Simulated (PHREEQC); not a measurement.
Predominance of As at 25 °C: total As 8e-05 mol/kgw, in an inert sodium salt; pH is set by adding NaOH or an inert acid, and the ionic strength runs from 0.10 to 0.24 mol/kgw over the map. No CO2 enters from the air. The second axis is pe, inside the stability field of water, with full redox equilibrium. Solids allowed: Arsenolite, As_native. Others were left out.  Each point names the form that holds most of the As.

All values are PHREEQC results (ion-association model, wateq4f.dat), not measurements.

Problem. Which form predominates at each of these points? (1) pH 9, pe 1 (Eh 0.06 V); (2) pH 1, pe 16 (Eh 0.95 V); (3) pH 5, pe 13 (Eh 0.77 V); (4) pH 1, pe 0 (Eh 0.00 V); (5) pH 13, pe -4 (Eh -0.24 V); (6) pH 6, pe -2 (Eh -0.12 V).

Solution. (1) HAsO4-2; (2) H3AsO4 (aq); (3) H2AsO4-; (4) As_native (solid); (5) AsO4-3; (6) H3AsO3 (aq).

Phases and species missing from the database can't appear, and slow reactions may keep a real system off this map.
